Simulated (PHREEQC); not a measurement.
PHREEQC input (ion-association model, wateq4f.dat):

```
SOLUTION 1
  temp 25
  units mmol/kgw
  pH 7 charge
  F 22.5
  N(-3) 0.75
  Si 0.00083
  S(6) 1.2
END
```

Output:

```
Initial solution 1.

-----------------------------Solution composition------------------------------

	Elements           Molality       Moles

	F                 2.250e-02   2.250e-02
	N(-3)             7.500e-04   7.500e-04
	S(6)              1.200e-03   1.200e-03
	Si                8.300e-07   8.300e-07

----------------------------Description of solution----------------------------

                                       pH  =   2.373      Charge balance
                                       pe  =   4.000
                        Activity of water  =   1.000
                 Ionic strength (mol/kgw)  =   6.213e-03
                       Mass of water (kg)  =   1.000e+00
                 Total alkalinity (eq/kg)  =  -2.415e-02
                       Temperature (°C)  =  25.00
                  Electrical balance (eq)  =  -6.829e-19
 Percent error, 100*(Cat-|An|)/(Cat+|An|)  =  -0.00
                               Iterations  =  10
                                  Total H  = 1.110396e+02
                                  Total O  = 5.551102e+01

----------------------------Distribution of species----------------------------

                                               Log       Log       Log    mole V
   Species          Molality    Activity  Molality  Activity     Gamma  cm³/mol

   H+              4.565e-03   4.235e-03    -2.341    -2.373    -0.033      0.00
   OH-             2.572e-12   2.363e-12   -11.590   -11.627    -0.037     (0)
   H2O             5.551e+01   9.995e-01     1.744    -0.000     0.000     18.07
F             2.250e-02
   HF              1.749e-02   1.752e-02    -1.757    -1.757     0.001     (0)
   F-              3.002e-03   2.758e-03    -2.523    -2.559    -0.037     (0)
   H2F2            7.985e-04   7.996e-04    -3.098    -3.097     0.001     (0)
   HF2-            2.018e-04   1.854e-04    -3.695    -3.732    -0.037     (0)
   SiF6-2          8.300e-07   5.980e-07    -6.081    -6.223    -0.142     (0)
H(0)          2.536e-16
   H2              1.268e-16   1.270e-16   -15.897   -15.896     0.001     (0)
N(-3)         7.500e-04
   NH4+            7.438e-04   6.841e-04    -3.129    -3.165    -0.036     (0)
   NH4SO4-         6.220e-06   5.730e-06    -5.206    -5.242    -0.036     (0)
   NH3             9.206e-11   9.206e-11   -10.036   -10.036     0.000     (0)
O(0)          0.000e+00
   O2              0.000e+00   0.000e+00   -60.588   -60.588     0.001     (0)
S(6)          1.200e-03
   SO4-2           9.029e-04   6.502e-04    -3.044    -3.187    -0.143     (0)
   HSO4-           2.908e-04   2.677e-04    -3.536    -3.572    -0.036     (0)
   NH4SO4-         6.220e-06   5.730e-06    -5.206    -5.242    -0.036     (0)
Si            8.300e-07
   SiF6-2          8.300e-07   5.980e-07    -6.081    -6.223    -0.142     (0)
   H4SiO4          2.781e-12   2.785e-12   -11.556   -11.555     0.001     (0)
   H3SiO4-         1.055e-19   9.698e-20   -18.977   -19.013    -0.036     (0)
   H2SiO4-2        2.156e-30   1.558e-30   -29.666   -29.808    -0.141     (0)

------------------------------Saturation indices-------------------------------

  Phase               SI** log IAP   log K(298 K,   1 atm)

  Chalcedony       -8.00    -11.55   -3.55  SiO2
  Cristobalite     -7.97    -11.55   -3.59  SiO2
  H2(g)           -12.75    -15.90   -3.15  H2
  H2O(g)           -1.51     -0.00    1.51  H2O
  NH3(g)          -11.81    -10.04    1.77  NH3
  O2(g)           -57.70    -60.59   -2.89  O2
  Quartz           -7.57    -11.55   -3.98  SiO2
  Silicagel        -8.54    -11.55   -3.02  SiO2
  SiO2(a)          -8.84    -11.55   -2.71  SiO2

**For a gas, SI = log10(fugacity). Fugacity = pressure * phi / 1 atm.
  For ideal gases, phi = 1.
```

No solid was allowed to form. Species that the database lacks are ignored. wateq4f.dat counts part of the HF as a dimer, H2F2, which phreeqc.dat doesn't know; its constant is uncertain. SiF6-2 is the database's only silicon fluoride. Rows of some solids may be left out of the saturation table. The pe isn't typed and stays at its default of 4, so the indices of metals, sulfur and redox gases mean little.
